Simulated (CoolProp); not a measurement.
The fluid at 293.15 K and 1.44 MPa (stagnation) flows isentropically through a choked orifice. The same conditions are run with several fluids, on thermodynamics alone (safety and materials aside).

The numbers come from the reference Helmholtz-energy equation of state of each fluid (CH3F (R41): Lemmon 2006; CF4 (R14): Platzer 1990; oxygen: Schmidt 1985; CHF3 (R23): Penoncello 2003; R13: Platzer 1990) in CoolProp. The equations of Platzer and Polt are older, rougher fits.

### Question
Rank CH3F (R41), CF4 (R14), oxygen, CHF3 (R23), R13 by throat to inlet pressure ratio, highest first.

### Answer
R13 (0.586), CF4 (R14) (0.573), CHF3 (R23) (0.569), CH3F (R41) (0.551), oxygen (0.527)

| fluid | mass flux (kg/(m² s)) | throat temperature (K) |
|---|---|---|
| CH3F (R41) | 3820 | 255.0 |
| CF4 (R14) | 5690 | 269.2 |
| oxygen | 3600 | 243.9 |
| CHF3 (R23) | 5300 | 263.8 |
| R13 | 6390 | 270.1 |
